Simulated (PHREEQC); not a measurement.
PHREEQC input (ion-association model, wateq4f.dat):

```
SOLUTION 1
  temp 20
  units mmol/kgw
  pH 7 charge
  S(6) 8.7
  Cu(2) 8.7
  C(4) 1 CO2(g) -3.4
END
```

Output (species under 1e-08 mol/kgw left out):

```
Initial solution 1.

-----------------------------Solution composition------------------------------

	Elements           Molality       Moles

	C(4)              1.742e-05   1.742e-05  Equilibrium with CO2(g)
	Cu(2)             8.700e-03   8.700e-03
	S(6)              8.700e-03   8.700e-03

----------------------------Description of solution----------------------------

                                       pH  =   4.951      Charge balance
                                       pe  =   4.000
                        Activity of water  =   1.000
                 Ionic strength (mol/kgw)  =   2.506e-02
                       Mass of water (kg)  =   1.000e+00
                 Total alkalinity (eq/kg)  =   3.463e-11
                       Total CO2 (mol/kg)  =   1.742e-05
                       Temperature (°C)  =  20.00
                  Electrical balance (eq)  =   5.429e-11
 Percent error, 100*(Cat-|An|)/(Cat+|An|)  =   0.00
                               Iterations  =   9
                                  Total H  = 1.110125e+02
                                  Total O  = 5.554107e+01

----------------------------Distribution of species----------------------------

                                               Log       Log       Log    mole V
   Species          Molality    Activity  Molality  Activity     Gamma  cm³/mol

   H+              1.268e-05   1.118e-05    -4.897    -4.951    -0.055      0.00
   H2O             5.551e+01   9.997e-01     1.744    -0.000     0.000     18.05
C(4)          1.742e-05
   CO2             1.551e-05   1.560e-05    -4.809    -4.807     0.003     (0)
   CuHCO3+         1.202e-06   1.034e-06    -5.920    -5.986    -0.065     (0)
   HCO3-           6.685e-07   5.788e-07    -6.175    -6.237    -0.063     (0)
   CuCO3           4.148e-08   4.172e-08    -7.382    -7.380     0.003     (0)
Cu(2)         8.700e-03
   Cu+2            6.254e-03   3.564e-03    -2.204    -2.448    -0.244     (0)
   CuSO4           2.431e-03   2.445e-03    -2.614    -2.612     0.003     (0)
   Cu2(OH)2+2      4.892e-06   2.680e-06    -5.311    -5.572    -0.261     (0)
   CuOH+           3.711e-06   3.186e-06    -5.430    -5.497    -0.066     (0)
   CuHCO3+         1.202e-06   1.034e-06    -5.920    -5.986    -0.065     (0)
   Cu(OH)2         5.915e-07   5.950e-07    -6.228    -6.226     0.003     (0)
   CuCO3           4.148e-08   4.172e-08    -7.382    -7.380     0.003     (0)
S(6)          8.700e-03
   SO4-2           6.265e-03   3.480e-03    -2.203    -2.458    -0.255     (0)
   CuSO4           2.431e-03   2.445e-03    -2.614    -2.612     0.003     (0)
   HSO4-           3.949e-06   3.401e-06    -5.403    -5.468    -0.065     (0)

------------------------------Saturation indices-------------------------------

  Phase               SI** log IAP   log K(293 K,   1 atm)

  Antlerite         1.71     10.00    8.29  Cu3(OH)4SO4
  Azurite          -4.15     -0.01    4.14  Cu3(OH)2(CO3)2
  Brochantite       2.12     17.46   15.34  Cu4(OH)6SO4
  Chalcanthite     -2.25     -4.91   -2.66  CuSO4:5H2O
  CO2(g)           -3.40     -4.81   -1.41  CO2
  Cu(OH)2          -1.38      7.45    8.83  Cu(OH)2
  CuCO3            -4.48    -14.11   -9.63  CuCO3
  CuOCuSO4         -9.43      2.55   11.97  CuO:CuSO4
  CuSO4            -8.14     -4.91    3.24  CuSO4
  H2(g)           -17.90    -21.03   -3.13  H2
  H2O(g)           -1.64     -0.00    1.64  H2O
  Langite           0.17     17.46   17.29  Cu4(OH)6SO4:H2O
  Malachite        -1.68      3.72    5.40  Cu2(OH)2CO3
  O2(g)           -49.11    -51.96   -2.85  O2
  Tenorite         -0.36      7.45    7.81  CuO

**For a gas, SI = log10(fugacity). Fugacity = pressure * phi / 1 atm.
  For ideal gases, phi = 1.
```

This is a speciation only: nothing precipitates in the calculation. The solution is supersaturated, for example in Antlerite, Brochantite, so a real one may precipitate; this is no full list. Rows of some solids may be left out of the saturation table. The pe isn't typed and stays at its default of 4, so the indices of metals, sulfur and redox gases mean little.
